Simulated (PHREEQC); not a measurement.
Solution (20 °C): 2 mmol/kgw Pb(NO3)2, 0.18 mmol/kgw CuCl2 and 0.16 mmol/kgw H2SO4. Closed to the air; pH follows from the charge balance.

All values are PHREEQC results (ion-association model, phreeqc.dat), not measurements.

Problem. Give the saturation index SI = log(IAP/K) of Pb(OH)2 (Pb(OH)2), Anglesite (PbSO4), before anything precipitates. Which could form?

Solution. Pb(OH)2 -4.14; Anglesite +0.80. Supersaturated: Anglesite. (pH 3.53.)

A positive SI says that a solid can form, not how fast.
